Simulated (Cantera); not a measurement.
What does this Cantera script print?

```python
import numpy as np
import cantera as ct

gas = ct.Solution("gri30.yaml")
gas.TPX = 1200, 500000, {'C2H4': 0.0063, 'O2': 0.059, 'N2': 1, 'H2': 0.038}
reactor = ct.IdealGasConstPressureReactor(gas, energy="off", clone=False)
net = ct.ReactorNet([reactor])
net.rtol, net.atol = 1e-08, 1e-18
show = ['C2H4', 'O2', 'HCO', 'H2O2', 'C2H2']
times = np.geomspace(0.0009, 5, 15)

steps = ct.SolutionArray(gas, extra=["t"])
rows = []
print(f"{'t/s':>10s}{'T/K':>9s}{'P/Pa':>11s}" + "".join(f"{s:>11s}" for s in show))
for t in times:
    while net.time < t:
        t_next = net.step()
        steps.append(gas.state, t=t_next)
    rows.append([np.interp(t, steps.t, y) for y in (steps.T, steps.P, *steps(*show).X.T)])
    print(f"{t:10.3e}{rows[-1][0]:9.1f}{rows[-1][1]:11.4g}" + "".join(f"{x:11.3e}" for x in rows[-1][2:]))
rate = np.gradient(steps.T, steps.t)
print("integrator steps:", len(steps.t))
if steps.T.max() > steps.T[0] + 200:
    print(f"time of steepest temperature rise: {steps.t[rate.argmax()]:.4e} s")
gas.TPX = 1200, 500000, {'C2H4': 0.0063, 'O2': 0.059, 'N2': 1, 'H2': 0.038}
gas.equilibrate("TP")
print(f"equilibrium (TP): T = {gas.T:.1f} K  " + "  ".join(f"{s} {gas[s].X[0]:.3e}" for s in show))
```

Output:

```
       t/s      T/K       P/Pa       C2H4         O2        HCO       H2O2       C2H2
 9.000e-04   1200.0      5e+05  2.405e-07  2.465e-02  8.600e-09  7.875e-06  9.366e-09
 1.666e-03   1200.0      5e+05  3.125e-08  2.332e-02  1.385e-09  3.925e-06  8.136e-10
 3.085e-03   1200.0      5e+05  3.246e-09  2.249e-02  2.683e-10  1.999e-06  1.051e-10
 5.711e-03   1200.0      5e+05  1.261e-10  2.178e-02  6.333e-11  1.167e-06  6.647e-12
 1.057e-02   1200.0      5e+05  9.956e-13  2.107e-02  2.052e-11  7.010e-07  1.149e-13
 1.957e-02   1200.0      5e+05  1.555e-15  2.041e-02  5.862e-12  3.473e-07  9.808e-16
 3.623e-02   1200.0      5e+05  1.058e-18  1.993e-02  1.128e-12  1.264e-07  4.379e-17
 6.708e-02   1200.0      5e+05  7.221e-22  1.965e-02  1.516e-13  3.370e-08  8.794e-18
 1.242e-01   1200.0      5e+05  1.903e-23  1.953e-02  1.435e-14  6.827e-09  3.439e-18
 2.299e-01   1200.0      5e+05  2.545e-24  1.947e-02  6.992e-16  1.250e-09  1.680e-18
 4.256e-01   1200.0      5e+05  1.043e-25  1.946e-02  6.916e-18  4.745e-10  6.165e-19
 7.880e-01   1200.0      5e+05  9.060e-28  1.946e-02  8.078e-21  4.145e-10  8.291e-20
 1.459e+00   1200.0      5e+05  5.191e-29  1.946e-02  9.654e-23  3.765e-10  6.364e-21
 2.701e+00   1200.0      5e+05  3.807e-29  1.946e-02  9.107e-23  3.538e-10  4.704e-21
 5.000e+00   1200.0      5e+05  3.786e-29  1.946e-02  9.060e-23  3.489e-10  4.663e-21
integrator steps: 2212
equilibrium (TP): T = 1200.0 K  C2H4 2.683e-58  O2 1.943e-02  HCO 9.062e-23  H2O2 3.484e-10  C2H2 2.329e-51
```

Cantera simulation using GRI-Mech 3.0 (53 species, 325 reactions); the numbers are that mechanism's predictions, not measurements. GRI-Mech 3.0 was tuned for natural gas; its chemistry of ethylene as a main component is partial and can be far from experiment. The temperature is held fixed by assumption; the heat of reaction is taken as removed at once.
